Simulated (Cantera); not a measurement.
A freely propagating, adiabatic, planar premixed flame of 6.54 % C2H6, 17.6 % O2, 75.9 % N2, equivalence ratio 1.3, unburnt at 500 K and 0.572 atm; mixture-averaged transport, grid criteria slope 0.08 and curve 0.16, no radiation.

Cantera simulation using GRI-Mech 3.0 (53 species, 325 reactions); the numbers are that mechanism's predictions, not measurements. Burning velocities carry a grid error of a few per cent, more on coarse grids.

Predict: laminar burning velocity; thermal thickness; peak x(H2O2); peak x(O).

laminar burning velocity: 76.0 cm/s
thermal thickness: 0.619 mm
peak x(H2O2): 6.88e-5
peak x(O): 0.00111
